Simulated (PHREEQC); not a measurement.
Reverse-osmosis reject: speciation

A made-up water analysis in mg/kgw, 25 °C, pH 6.86, pe 9.3:

| constituent | mg/kgw |
|---|---|
| Na | 269 |
| K | 9.77 |
| Ca | 166 |
| Mg | 141 |
| Cl | 345 |
| S(6) as SO4 | 905 |
| Alkalinity as HCO3 | 247 |
| F | 5.7 |
| N(5) as NO3 | 10 |
| Sr | 73 |

Valence states are taken as typed.

The numbers come from PHREEQC with the ion-association model, wateq4f.dat.

Precipitation was switched off in this run.

Problem. Estimate the ionic strength.

Solution. ionic strength 0.0419 mol/kgw.

Problem. In which forms is K present?

Solution. K+ 98 %, KSO4- 2.1 % of the K.

The solution is supersaturated, for example in Fluorite, Celestite, so a real one may precipitate; this is no full list. Complexes and solids missing from the database can't appear.
